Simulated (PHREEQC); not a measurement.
Part of a PHREEQC output (Pitzer model, pitzer.dat) (species under 1e-09 mol/kgw left out):

```
Initial solution 1.

-----------------------------Solution composition------------------------------

	Elements           Molality       Moles

	C(4)              1.516e-05   1.516e-05  Equilibrium with CO2(g)
	Cl                1.400e+00   1.400e+00
	K                 1.400e+00   1.400e+00
	Si                8.000e-04   8.000e-04

----------------------------Description of solution----------------------------

                                       pH  =   5.528      Charge balance
                                       pe  =   4.000
    Specific Conductance (µS/cm,  25°C)  = 122843
                        Density (g/cm³)  =   1.05809
                               Volume (L)  =   1.04381
                        Activity of water  =   0.955
                 Ionic strength (mol/kgw)  =   1.400e+00
                       Mass of water (kg)  =   1.000e+00
                 Total alkalinity (eq/kg)  =   4.387e-15
                       Total CO2 (mol/kg)  =   1.516e-05
                       Temperature (°C)  =  25.00
                  Electrical balance (eq)  =   4.872e-11
 Percent error, 100*(Cat-|An|)/(Cat+|An|)  =   0.00
                               Iterations  =  22
                         Gamma iterations  =   4
                      Osmotic coefficient  =   0.90287
                         Density of water  =   0.99704
                                  Total H  = 1.110156e+02
                                  Total O  = 5.550945e+01

----------------------------Distribution of species----------------------------

                                                    MacInnes  MacInnes
                                MacInnes       Log       Log       Log    mole V
   Species          Molality    Activity  Molality  Activity     Gamma  cm³/mol

   H+              3.351e-06   2.967e-06    -5.475    -5.528    -0.053      0.00
   OH-             4.747e-09   3.260e-09    -8.324    -8.487    -0.163     -1.50
   H2O             5.551e+01   9.555e-01     1.744    -0.020     0.000     18.07
C(4)          1.516e-05
   CO2             1.191e-05   1.355e-05    -4.924    -4.868     0.056     34.43
   HCO3-           3.251e-06   1.988e-06    -5.488    -5.702    -0.214     28.14
Cl            1.400e+00
   Cl-             1.400e+00   8.216e-01     0.146    -0.085    -0.231     19.10
K             1.400e+00
   K+              1.400e+00   8.216e-01     0.146    -0.085    -0.231     10.04
Si            8.000e-04
   H4SiO4          7.999e-04   8.438e-04    -3.097    -3.074     0.023     52.08
   H3SiO4-         9.470e-08   4.194e-08    -7.024    -7.377    -0.354     29.06

------------------------------Saturation indices-------------------------------

  Phase               SI** log IAP   log K(298 K,   1 atm)

  Chalcedony        0.52     -3.03   -3.55  SiO2
  CO2(g)           -3.40     -4.87   -1.47  CO2	 Pressure   0.0 atm, phi 1.000
  H2O(g)           -1.52     -0.02    1.50  H2O
  Kalicinite       -6.19    -16.13   -9.94  KHCO3
  Quartz            0.95     -3.03   -3.98  SiO2
  SiO2(a)          -0.37     -3.03   -2.66  SiO2
  Sylvite          -1.07     -0.17    0.90  KCl

**For a gas, SI = log10(fugacity). Fugacity = pressure * phi / 1 atm.
  For ideal gases, phi = 1.
```

Problem. What share of the C does its main species hold, and what mean charge does dissolved C carry?

Solution. CO2 holds 79 % of the C; over all its species the charge per C is -0.21.

This is a speciation only: nothing precipitates in the calculation. In brines, pH and single-ion activities rest on the MacInnes convention. Rows of some solids may be left out of the saturation table. The pe isn't typed and stays at its default of 4, so the indices of metals, sulfur and redox gases mean little.
